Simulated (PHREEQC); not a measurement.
**Brine: an equilibrium model**

A solution holds 0.76 mol/kgw H2SO4 and 0.14 mol/kgw Na2SO4, at 69 °C. Closed to the air; pH follows from the charge balance.

Model: Pitzer model, pitzer.dat, run in PHREEQC.

Task: Give the saturation index SI = log(IAP/K) of Mirabilite (Na2SO4:10H2O), Thenardite (Na2SO4), before anything precipitates. Which could form?

Result: Mirabilite -4.20; Thenardite -3.48. All of them are undersaturated. (pH 0.19.)

In brines, pH and single-ion activities rest on the MacInnes convention. Constants without temperature data keep their 25 °C values here.

A positive SI says that a solid can form, not how fast.
